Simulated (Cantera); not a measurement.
A Cantera script and its output.

```python
import numpy as np
import cantera as ct

gas = ct.Solution("gri30.yaml")
gas.TPX = 650, 110000, {'C2H4': 1, 'O2': 4.17, 'N2': 15.7}
flame = ct.FreeFlame(gas, width=0.037)
flame.set_refine_criteria(ratio=3, slope=0.08, curve=0.16)
flame.transport_model = "mixture-averaged"
flame.solve(loglevel=0, auto=True)
z, T = flame.grid, flame.T
thick = (T[-1] - T[0]) / np.gradient(T, z).max()
show = ['C2H4', 'O2', 'CH2CO', 'O', 'HCO', 'CO']
print(f"laminar burning velocity  {flame.velocity[0] * 100:.3f} cm/s")
print(f"burnt temperature         {T[-1]:.1f} K")
print(f"thermal thickness         {thick * 1e3:.4f} mm")
print(f"grid points               {len(z)}")
z0 = z[flame.heat_release_rate.argmax()]
print(f"{'z/mm':>9s}{'T/K':>9s}{'u/(m/s)':>9s}" + "".join(f"{s:>11s}" for s in show))
rows = []
for k in (-3, -2, -1.5, -1, -0.5, -0.25, 0, 0.25, 0.5, 1, 2, 4, 8):
    zz = z0 + k * thick
    rows.append([k * thick, np.interp(zz, z, T), np.interp(zz, z, flame.velocity),
                 *(np.interp(zz, z, flame.X[gas.species_index(s)]) for s in show)])
    print(f"{rows[-1][0] * 1e3:9.3f}{rows[-1][1]:9.1f}{rows[-1][2]:9.3f}" + "".join(f"{x:11.3e}" for x in rows[-1][3:]))
```

Output:

```
laminar burning velocity  224.054 cm/s
burnt temperature         2277.0 K
thermal thickness         0.2504 mm
grid points               157
     z/mm      T/K  u/(m/s)       C2H4         O2      CH2CO          O        HCO         CO
   -0.751    650.0    2.241  4.791e-02  1.998e-01  8.764e-10  8.188e-13  1.623e-13  4.491e-07
   -0.501    650.3    2.243  4.789e-02  1.997e-01  4.118e-08  1.633e-10  3.217e-11  1.124e-05
   -0.376    651.3    2.248  4.784e-02  1.995e-01  2.478e-07  1.652e-09  3.231e-10  5.130e-05
   -0.250    661.1    2.286  4.758e-02  1.984e-01  4.328e-06  5.132e-08  1.059e-08  4.796e-04
   -0.125    825.4    2.880  4.203e-02  1.845e-01  2.520e-04  7.578e-06  2.346e-06  8.628e-03
   -0.063   1158.3    4.093  2.712e-02  1.551e-01  1.462e-03  1.354e-04  3.686e-05  2.812e-02
    0.000   1532.3    5.488  8.114e-03  1.168e-01  2.232e-03  1.183e-03  9.493e-05  5.263e-02
    0.063   1728.1    6.221  7.694e-04  9.144e-02  7.757e-04  4.424e-03  4.067e-05  6.035e-02
    0.125   1789.3    6.434  2.829e-05  7.995e-02  1.008e-04  7.695e-03  4.388e-06  5.400e-02
    0.250   1849.9    6.614  2.781e-08  7.118e-02  8.309e-07  9.701e-03  9.115e-08  4.008e-02
    0.501   1933.5    6.860  4.899e-13  6.516e-02  2.611e-10  9.441e-03  3.834e-08  2.701e-02
    1.002   2029.3    7.151  1.052e-18  6.189e-02  1.159e-14  7.370e-03  1.795e-08  1.984e-02
    2.003   2123.2    7.434  3.568e-27  5.975e-02  4.600e-20  4.782e-03  6.576e-09  1.466e-02
```

Cantera simulation using GRI-Mech 3.0 (53 species, 325 reactions); the numbers are that mechanism's predictions, not measurements. GRI-Mech 3.0 was tuned for natural gas; its chemistry of ethylene as a main component is partial and can be far from experiment. Burning velocities carry a grid error of a few per cent, more on coarse grids.
